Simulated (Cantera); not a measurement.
What does this Cantera script print?

```python
import numpy as np
import cantera as ct

gas_names = """
    H2O O3 HCL
""".split()
cond_names = """
    CsCL(a) CsCL(b) CsCL(L) Cs(cr) Cs(L)
""".split()


# ... load() reads the species with a 1 bar reference pressure and builds the phases ...
species = {s.name: s for s in load("nasa_gas.yaml", gas_names) + load("nasa_condensed.yaml", cond_names)}
# Each term lists the table entries of one substance; the one whose range holds T is used.
reactions = {
    '3 H2O(g) + 6 CsCl = O3(g) + 6 Cs + 6 HCl(g)':
        [(-3, ['H2O']), (-6, ['CsCL(a)', 'CsCL(b)', 'CsCL(L)']), (1, ['O3']), (6, ['Cs(cr)', 'Cs(L)']), (6, ['HCL'])],
}


def pick(names, T):
    return next(species[n] for n in names if species[n].thermo.min_temp <= T <= species[n].thermo.max_temp)


results = []
for label, terms in reactions.items():
    print(label)
    print("     T/K   dH/kJ  dS/(J/K)   dG/kJ   log10 K")
    for T in [300, 648, 798, 948, 1098, 1248]:
        used = [(nu, pick(names, T)) for nu, names in terms]
        dH = sum(nu * s.thermo.h(T) for nu, s in used) / 1e6
        dS = sum(nu * s.thermo.s(T) for nu, s in used) / 1e3
        dG = dH - T * dS / 1e3
        logK = -dG * 1e6 / (ct.gas_constant * T * np.log(10))
        results.append((label, T, dH, dS, dG, logK, [s.name for _, s in used]))
        print(f"{T:8g} {dH:8.1f} {dS:8.1f} {dG:8.1f} {logK:8.2f}")
```

It prints:

```
3 H2O(g) + 6 CsCl = O3(g) + 6 Cs + 6 HCl(g)
     T/K   dH/kJ  dS/(J/K)   dG/kJ   log10 K
     300   2970.5    698.2   2761.0  -480.73
     648   2971.4    717.0   2506.8  -202.07
     798   2937.3    670.7   2402.1  -157.23
     948   2826.4    549.2   2305.8  -127.05
    1098   2802.2    525.4   2225.3  -105.86
    1248   2779.5    506.1   2147.9   -89.90
```

Standard-state values (1 bar) from the NASA 1993 polynomials, evaluated with Cantera. Condensed species are held in their standard states even where they would react or evaporate.
